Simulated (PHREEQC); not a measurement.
Part of a PHREEQC output (ion-association model, wateq4f.dat) (species under 1e-09 mol/kgw left out):

```
Initial solution 1.

-----------------------------Solution composition------------------------------

	Elements           Molality       Moles

	Cl                8.300e-01   8.300e-01
	Na                3.878e-01   3.878e-01
	S(6)              8.900e-03   8.900e-03
	Sr                2.300e-01   2.300e-01

----------------------------Description of solution----------------------------

                                       pH  =   6.979      Charge balance
                                       pe  =   4.000
                        Activity of water  =   0.975
                 Ionic strength (mol/kgw)  =   1.068e+00
                       Mass of water (kg)  =   1.000e+00
                 Total alkalinity (eq/kg)  =   5.723e-17
                       Temperature (°C)  =  20.00
                  Electrical balance (eq)  =  -2.915e-16
 Percent error, 100*(Cat-|An|)/(Cat+|An|)  =  -0.00
                               Iterations  =   6
                                  Total H  = 1.110124e+02
                                  Total O  = 5.554182e+01

----------------------------Distribution of species----------------------------

                                               Log       Log       Log    mole V
   Species          Molality    Activity  Molality  Activity     Gamma  cm³/mol

   H+              1.414e-07   1.050e-07    -6.850    -6.979    -0.129      0.00
   OH-             1.093e-07   6.304e-08    -6.961    -7.200    -0.239     (0)
   H2O             5.551e+01   9.753e-01     1.744    -0.011     0.000     18.05
Cl            8.300e-01
   Cl-             8.300e-01   4.965e-01    -0.081    -0.304    -0.223     (0)
Na            3.878e-01
   Na+             3.867e-01   2.789e-01    -0.413    -0.555    -0.142     (0)
   NaSO4-          1.124e-03   7.346e-04    -2.949    -3.134    -0.185     (0)
S(6)          8.900e-03
   SrSO4           4.199e-03   5.369e-03    -2.377    -2.270     0.107     (0)
   SO4-2           3.577e-03   5.428e-04    -2.446    -3.265    -0.819     (0)
   NaSO4-          1.124e-03   7.346e-04    -2.949    -3.134    -0.185     (0)
   HSO4-           8.025e-09   4.981e-09    -8.096    -8.303    -0.207     (0)
Sr            2.300e-01
   Sr+2            2.258e-01   5.386e-02    -0.646    -1.269    -0.622     (0)
   SrSO4           4.199e-03   5.369e-03    -2.377    -2.270     0.107     (0)
   SrOH+           4.010e-08   2.565e-08    -7.397    -7.591    -0.194     (0)

------------------------------Saturation indices-------------------------------

  Phase               SI** log IAP   log K(293 K,   1 atm)

  Celestite         2.09     -4.53   -6.62  SrSO4
  H2(g)           -21.96    -25.09   -3.13  H2
  H2O(g)           -1.65     -0.01    1.64  H2O
  Halite           -2.43     -0.86    1.57  NaCl
  Mirabilite       -3.13     -4.48   -1.35  Na2SO4:10H2O
  O2(g)           -41.02    -43.87   -2.85  O2
  Thenardite       -4.20     -4.37   -0.17  Na2SO4

**For a gas, SI = log10(fugacity). Fugacity = pressure * phi / 1 atm.
  For ideal gases, phi = 1.
```

Problem. What share of the Sr does its main species hold, and what mean charge does dissolved Sr carry?

Solution. Sr+2 holds 98 % of the Sr; over all its species the charge per Sr is 1.96.

Precipitation was switched off in this run. The solution is supersaturated, for example in Celestite, so a real one may precipitate; this is no full list. Ionic strength above about 0.7 mol/kgw puts this run outside the model's range. Rows of some solids may be left out of the saturation table. The pe isn't typed and stays at its default of 4, so the indices of metals, sulfur and redox gases mean little.
